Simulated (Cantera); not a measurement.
A perfectly stirred reactor is fed with 1.46 % C2H4, 0.927 % O2, 97.6 % N2, equivalence ratio 4.7, at 0.990 bar; it is held at 1475 K, and followed from long to short residence time.

Detailed kinetics in Cantera: GRI-Mech 3.0 (53 species, 325 reactions). GRI-Mech 3.0 was tuned for natural gas; its chemistry of ethylene as a main component is partial and can be far from experiment. GRI-Mech 3.0 stops at C3 and has no aromatics, soot or wall deposition, so with more carbon than oxygen in the feed, carbon stays in small species such as C2H2 where larger ones or solid carbon would form.

One state of this run: x C2H4 = 0.000345; x O2 = 0.000405; x C2H2 = 0.00876; x HO2 = 7.26e-8; x N2O = 4.58e-10. x: mole fraction; the columns are a selection and need not sum to one.

**Question.** Which value of τ (s) does it belong to?
A. 0.15
B. 0.0044
C. 0.011
D. 0.064

**Answer.** A, 0.15
